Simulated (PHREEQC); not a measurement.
Part of a PHREEQC output (Pitzer model, pitzer.dat) (species under 1e-09 mol/kgw left out):

```
Initial solution 1.

-----------------------------Solution composition------------------------------

	Elements           Molality       Moles

	C(4)              1.600e-01   1.600e-01
	Mg                1.100e+00   1.100e+00
	Na                1.600e-01   1.600e-01
	S(6)              1.100e+00   1.100e+00

----------------------------Description of solution----------------------------

                                       pH  =   6.865      Charge balance
                                       pe  =   4.000
    Specific Conductance (µS/cm,  38°C)  = 60836
                        Density (g/cm³)  =   1.12340
                               Volume (L)  =   1.01986
                        Activity of water  =   0.974
                 Ionic strength (mol/kgw)  =   4.557e+00
                       Mass of water (kg)  =   1.000e+00
                 Total alkalinity (eq/kg)  =   1.600e-01
                       Total CO2 (mol/kg)  =   1.600e-01
                       Temperature (°C)  =  38.00
                  Electrical balance (eq)  =   1.927e-10
 Percent error, 100*(Cat-|An|)/(Cat+|An|)  =   0.00
                               Iterations  =  19
                         Gamma iterations  =   5
                      Osmotic coefficient  =   0.56967
                         Density of water  =   0.99296
                                  Total H  = 1.111571e+02
                                  Total O  = 6.037856e+01

----------------------------Distribution of species----------------------------

                                                    MacInnes  MacInnes
                                MacInnes       Log       Log       Log    mole V
   Species          Molality    Activity  Molality  Activity     Gamma  cm³/mol

   OH-             1.029e-06   1.831e-07    -5.987    -6.737    -0.750      3.40
   H+              2.353e-07   1.365e-07    -6.628    -6.865    -0.237      0.00
   H2O             5.551e+01   9.745e-01     1.744    -0.011     0.000     18.14
C(4)          1.600e-01
   HCO3-           1.447e-01   5.053e-02    -0.840    -1.296    -0.457     34.06
   CO2             7.672e-03   1.385e-02    -2.115    -1.859     0.257     35.06
   CO3-2           4.905e-03   2.112e-05    -2.309    -4.675    -2.366      6.75
   MgCO3           2.756e-03   2.756e-03    -2.560    -2.560     0.000    -17.09
Mg            1.100e+00
   Mg+2            1.097e+00   1.273e-01     0.040    -0.895    -0.935    -18.72
   MgCO3           2.756e-03   2.756e-03    -2.560    -2.560     0.000    -17.09
   MgOH+           1.052e-05   4.186e-06    -4.978    -5.378    -0.400     (0)
Na            1.600e-01
   Na+             1.600e-01   1.030e-01    -0.796    -0.987    -0.191      1.17
S(6)          1.100e+00
   SO4-2           1.100e+00   2.295e-02     0.041    -1.639    -1.681     25.40
   HSO4-           6.039e-07   4.317e-07    -6.219    -6.365    -0.146     42.63

------------------------------Saturation indices-------------------------------

  Phase               SI** log IAP   log K(311 K,   1 atm)

  Brucite          -3.64    -14.37  -10.73  Mg(OH)2
  Burkeite        -13.10    -13.88   -0.77  Na6CO3(SO4)2
  CO2(g)           -0.25     -1.86   -1.61  CO2
  Epsomite         -0.85     -2.61   -1.76  MgSO4:7H2O
  H2O(g)           -1.20     -0.01    1.18  H2O
  Hexahydrite      -1.00     -2.60   -1.60  MgSO4:6H2O
  Kieserite        -2.03     -2.55   -0.51  MgSO4:H2O
  Leonhardite      -1.69     -2.58   -0.89  MgSO4:4H2O
  Magnesite         2.31     -5.57   -7.88  MgCO3
  Mirabilite       -2.99     -3.73   -0.74  Na2SO4:10H2O
  Nahcolite        -1.79    -12.53  -10.74  NaHCO3
  Natron           -5.94     -6.76   -0.82  Na2CO3:10H2O
  Pentahydrite     -1.31     -2.59   -1.28  MgSO4:5H2O
  Thenardite       -3.25     -3.61   -0.36  Na2SO4
  Trona            -7.81    -19.20  -11.38  Na3H(CO3)2:2H2O

**For a gas, SI = log10(fugacity). Fugacity = pressure * phi / 1 atm.
  For ideal gases, phi = 1.
```

**Question.** What share of the C does its main species hold, and what mean charge does dissolved C carry?

**Answer.** HCO3- holds 90 % of the C; over all its species the charge per C is -0.97.

No solid was allowed to form. Examples of supersaturated solids here: Magnesite (slow to form). Others may be too. In brines, pH and single-ion activities rest on the MacInnes convention. Away from 25 °C the constants follow the database's enthalpies or fits; those with neither stay at their 25 °C values. Rows of some solids may be left out of the saturation table. The pe isn't typed and stays at its default of 4, so the indices of metals, sulfur and redox gases mean little. Solids whose constants lack an enthalpy keep their 25 °C log K in the table.
